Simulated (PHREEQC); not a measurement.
Part of a PHREEQC output (ion-association model, phreeqc.dat) (species under 1e-09 mol/kgw left out):

```
Initial solution 1.

-----------------------------Solution composition------------------------------

	Elements           Molality       Moles

	C(4)              3.400e-04   3.400e-04
	Na                8.200e-04   8.200e-04
	S(6)              2.400e-04   2.400e-04

----------------------------Description of solution----------------------------

                                       pH  =   8.381      Charge balance
                                       pe  =   4.000
    Specific Conductance (µS/cm,  11°C)  = 64
                        Density (g/cm³)  =   0.99966
                               Volume (L)  =   1.00040
                        Activity of water  =   1.000
                 Ionic strength (mol/kgw)  =   1.061e-03
                       Mass of water (kg)  =   1.000e+00
                 Total alkalinity (eq/kg)  =   3.400e-04
                       Total CO2 (mol/kg)  =   3.400e-04
                       Temperature (°C)  =  11.00
                  Electrical balance (eq)  =  -2.060e-18
 Percent error, 100*(Cat-|An|)/(Cat+|An|)  =  -0.00
                               Iterations  =   6
                                  Total H  = 1.110128e+02
                                  Total O  = 5.550819e+01

----------------------------Distribution of species----------------------------

                                               Log       Log       Log    mole V
   Species          Molality    Activity  Molality  Activity     Gamma  cm³/mol

   OH-             8.016e-07   7.732e-07    -6.096    -6.112    -0.016     -4.93
   H+              4.300e-09   4.156e-09    -8.366    -8.381    -0.015      0.00
   H2O             5.551e+01   1.000e+00     1.744    -0.000     0.000     18.02
C(4)          3.400e-04
   HCO3-           3.330e-04   3.215e-04    -3.477    -3.493    -0.015     23.28
   CO2             3.798e-06   3.799e-06    -5.420    -5.420     0.000     33.72
   CO3-2           2.982e-06   2.588e-06    -5.526    -5.587    -0.061     -7.15
   NaHCO3          1.552e-07   1.553e-07    -6.809    -6.809     0.000      1.80
   NaCO3-          1.882e-08   1.816e-08    -7.725    -7.741    -0.016     -2.85
Na            8.200e-04
   Na+             8.191e-04   7.904e-04    -3.087    -3.102    -0.015     -2.40
   NaSO4-          7.759e-07   7.489e-07    -6.110    -6.126    -0.015     13.95
   NaHCO3          1.552e-07   1.553e-07    -6.809    -6.809     0.000      1.80
   NaCO3-          1.882e-08   1.816e-08    -7.725    -7.741    -0.016     -2.85
S(6)          2.400e-04
   SO4-2           2.392e-04   2.075e-04    -3.621    -3.683    -0.062     11.99
   NaSO4-          7.759e-07   7.489e-07    -6.110    -6.126    -0.015     13.95

------------------------------Saturation indices-------------------------------

  Phase               SI** log IAP   log K(284 K,   1 atm)

  CO2(g)           -4.14     -5.42   -1.28  CO2
  H2(g)           -24.79    -27.85   -3.06  H2
  H2O(g)           -1.88     -0.00    1.88  H2O
  O2(g)           -38.65    -41.42   -2.78  O2

**For a gas, SI = log10(fugacity). Fugacity = pressure * phi / 1 atm.
  For ideal gases, phi = 1.
```

Problem. What share of the C does its main species hold, and what mean charge does dissolved C carry?

Solution. HCO3- holds 98 % of the C; over all its species the charge per C is -1.00.

This is a speciation only: nothing precipitates in the calculation. Away from 25 °C the constants follow the database's enthalpies or fits; those with neither stay at their 25 °C values. Rows of some solids may be left out of the saturation table. The pe isn't typed and stays at its default of 4, so the indices of metals, sulfur and redox gases mean little. Solids whose constants lack an enthalpy keep their 25 °C log K in the table.
